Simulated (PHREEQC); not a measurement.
PHREEQC input (ion-association model, wateq4f.dat):

```
SOLUTION 1
  temp 25
  units mol/kgw
  pH 7 charge
  S(6) 0.08
  N(-3) 0.08
  Cs 0.0067
END
```

Output (species under 1e-12 mol/kgw left out):

```
Initial solution 1.

-----------------------------Solution composition------------------------------

	Elements           Molality       Moles

	Cs                6.700e-03   6.700e-03
	N(-3)             8.000e-02   8.000e-02
	S(6)              8.000e-02   8.000e-02

----------------------------Description of solution----------------------------

                                       pH  =   1.549      Charge balance
                                       pe  =   4.000
                        Activity of water  =   0.997
                 Ionic strength (mol/kgw)  =   1.440e-01
                       Mass of water (kg)  =   1.000e+00
                 Total alkalinity (eq/kg)  =  -7.330e-02
                       Temperature (°C)  =  25.00
                  Electrical balance (eq)  =  -1.804e-16
 Percent error, 100*(Cat-|An|)/(Cat+|An|)  =  -0.00
                               Iterations  =   9
                                  Total H  = 1.114057e+02
                                  Total O  = 5.582622e+01

----------------------------Distribution of species----------------------------

                                               Log       Log       Log    mole V
   Species          Molality    Activity  Molality  Activity     Gamma  cm³/mol

   H+              3.485e-02   2.825e-02    -1.458    -1.549    -0.091      0.00
   H2O             5.551e+01   9.967e-01     1.744    -0.001     0.000     18.07
Cs            6.700e-03
   Cs+             6.700e-03   5.103e-03    -2.174    -2.292    -0.118     (0)
N(-3)         8.000e-02
   NH4+            7.043e-02   5.364e-02    -1.152    -1.271    -0.118     (0)
   NH4SO4-         9.570e-03   7.273e-03    -2.019    -2.138    -0.119     (0)
   NH3             1.082e-09   1.082e-09    -8.966    -8.966     0.000     (0)
S(6)          8.000e-02
   HSO4-           3.845e-02   2.890e-02    -1.415    -1.539    -0.124     (0)
   SO4-2           3.198e-02   1.052e-02    -1.495    -1.978    -0.483     (0)
   NH4SO4-         9.570e-03   7.273e-03    -2.019    -2.138    -0.119     (0)

------------------------------Saturation indices-------------------------------

  Phase               SI** log IAP   log K(298 K,   1 atm)

  H2(g)           -11.10    -14.25   -3.15  H2
  H2O(g)           -1.51     -0.00    1.51  H2O
  NH3(g)          -10.74     -8.97    1.77  NH3
  O2(g)           -60.99    -63.89   -2.89  O2

**For a gas, SI = log10(fugacity). Fugacity = pressure * phi / 1 atm.
  For ideal gases, phi = 1.
```

Precipitation was switched off in this run. Complexes and solids missing from the database can't appear. Rows of some solids may be left out of the saturation table. The pe isn't typed and stays at its default of 4, so the indices of metals, sulfur and redox gases mean little.
